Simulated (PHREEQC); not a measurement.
Part of a PHREEQC output (ion-association model, wateq4f.dat) (species under 1e-09 mol/kgw left out):

```
Initial solution 1.

-----------------------------Solution composition------------------------------

	Elements           Molality       Moles

	Cs                4.100e-04   4.100e-04
	F                 1.741e-02   1.741e-02
	Si                1.600e-05   1.600e-05

----------------------------Description of solution----------------------------

                                       pH  =   2.576      Charge balance
                                       pe  =   4.000
                        Activity of water  =   1.000
                 Ionic strength (mol/kgw)  =   3.236e-03
                       Mass of water (kg)  =   1.000e+00
                 Total alkalinity (eq/kg)  =  -1.700e-02
                       Temperature (°C)  =  34.00
                  Electrical balance (eq)  =  -1.241e-13
 Percent error, 100*(Cat-|An|)/(Cat+|An|)  =  -0.00
                               Iterations  =  18
                                  Total H  = 1.110294e+02
                                  Total O  = 5.550622e+01

----------------------------Distribution of species----------------------------

                                               Log       Log       Log    mole V
   Species          Molality    Activity  Molality  Activity     Gamma  cm³/mol

   H+              2.810e-03   2.652e-03    -2.551    -2.576    -0.025      0.00
   H2O             5.551e+01   9.997e-01     1.744    -0.000     0.000     18.12
Cs            4.100e-04
   Cs+             4.100e-04   3.849e-04    -3.387    -3.415    -0.027     (0)
F             1.741e-02
   HF              1.330e-02   1.331e-02    -1.876    -1.876     0.000     (0)
   F-              3.024e-03   2.838e-03    -2.519    -2.547    -0.028     (0)
   H2F2            3.316e-04   3.319e-04    -3.479    -3.479     0.000     (0)
   HF2-            1.640e-04   1.539e-04    -3.785    -3.813    -0.028     (0)
   SiF6-2          1.600e-05   1.248e-05    -4.796    -4.904    -0.108     (0)
Si            1.600e-05
   SiF6-2          1.600e-05   1.248e-05    -4.796    -4.904    -0.108     (0)

------------------------------Saturation indices-------------------------------

  Phase               SI** log IAP   log K(307 K,   1 atm)

  Chalcedony       -5.70     -9.15   -3.45  SiO2
  Cristobalite     -5.68     -9.15   -3.47  SiO2
  H2(g)           -13.15    -16.34   -3.19  H2
  H2O(g)           -1.28     -0.00    1.28  H2O
  O2(g)           -53.93    -56.88   -2.95  O2
  Quartz           -5.29     -9.15   -3.85  SiO2
  Silicagel        -6.22     -9.15   -2.92  SiO2
  SiO2(a)          -6.51     -9.15   -2.64  SiO2

**For a gas, SI = log10(fugacity). Fugacity = pressure * phi / 1 atm.
  For ideal gases, phi = 1.
```

Task: What share of the F does its main species hold, and what mean charge does dissolved F carry?

Result: HF holds 76 % of the F; over all its species the charge per F is -0.18.

This is a speciation only: nothing precipitates in the calculation. SiF6-2 is the database's only silicon fluoride. Rows of some solids may be left out of the saturation table. The pe isn't typed and stays at its default of 4, so the indices of metals, sulfur and redox gases mean little. Solids whose constants lack an enthalpy keep their 25 °C log K in the table.
